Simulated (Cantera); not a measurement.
Equilibrium for oxide etching and cleaning by halides: CuO + HF

Feed: 1 mol CuO, 12 mol HF.

Cantera equilibrium calculation (NASA polynomials, part measured and part estimated; ideal gas, pure solids and liquids). Candidate condensed phases: Cu, CuF₂, CuO, Cu(OH)₂, Cu₂O, H₂O; 27 gas species. Mutual solubility and eutectic melting of coexisting phases are not modelled. Kinetics and transport are ignored.

Stable condensed phases:

```
T in °C \ P in Pa
              1    6.8     46    320   2200  15000 100000
   1550       A      A      A      A      A      A      B
   1450       A      A      A      A      A      B      B
   1350       A      A      A      A      A      B      B
   1250       A      A      A      A      B      B      B
   1150       A      A      C      B      B      B      B
   1050       A      C      B      B      B      B      B
    950       B      B      B      B      B      B      B
    850       B      B      B      B      B      B      D
    750       B      B      B      B      E      D      D
    650       B      B      E      E      D      D      D
    550       E      E      E      D      D      F      F
    450       E      D      F      F      F      F      G
```

A: gas only; B: Cu₂O; C: Cu; D: CuF₂ + CuO + Cu₂O; E: CuO + Cu₂O; F: CuF₂ + CuO; G: CuF₂.
